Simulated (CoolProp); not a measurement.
A single-stage vapour-compression cycle with the fluid: evaporating at 207.15 K (dew point), condensing at 234.15 K (bubble point), superheat 8 K, subcooling 2 K, compressor efficiency 0.85, no pressure losses. The same conditions are run with several fluids, on thermodynamics alone (safety and materials aside).

The numbers come from the reference Helmholtz-energy equation of state of each fluid (propane: Lemmon 2009; R152A: Outcalt 1996; R13: Platzer 1990; ethylene: Smukala 2000; R1234yf: Lemmon 2022; R1123: Akasaka 2020) in CoolProp. The equations of Platzer and Polt are older, rougher fits.

| fluid | cooling COP | pressure ratio | discharge temperature (K) | refrigerating effect (kJ/kg) | volumetric capacity (kJ/m³) |
|---|---|---|---|---|---|
| propane | 5.94 | (withheld) | 264.9 | 405 | 311 |
| R152A | 5.87 | 4.92 | (withheld) | 332 | 125 |
| R13 | (withheld) | 2.89 | 259.1 | 122 | 1640 |
| ethylene | (withheld) | 2.48 | 272.5 | 363 | 3830 |
| R1234yf | 5.96 | 4.51 | 255.2 | 176 | 164 |
| R1123 | 5.83 | 3.58 | 265.7 | 202 | 749 |

Problem. What belongs in the gaps?

Solution. 
- propane, pressure ratio: 3.77
- R152A, discharge temperature (K): 278.8
- R13, cooling COP: 5.71
- ethylene, cooling COP: 5.41
